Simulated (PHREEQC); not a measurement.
Make-up at 34 °C: 0.22 mol/kgw BaCl2, 0.0041 mol/kgw CO2 and 0.00055 mol/kgw MgSO4. Closed to the air; pH follows from the charge balance.

All values are PHREEQC results (ion-association model with the Debye-Hückel limiting law, phreeqc.dat), not measurements.

Question: The ionic strength comes out as 0.662 mol/kgw. What activity coefficients do H+, Ba+2, BaHCO3+, HCO3-, SO4-2 get?

Answer: H+ 0.38, Ba+2 0.021, BaHCO3+ 0.38, HCO3- 0.38, SO4-2 0.021.

No solid was allowed to form. Examples of supersaturated solids here: Barite. Others may be too. Species that the database lacks are ignored.
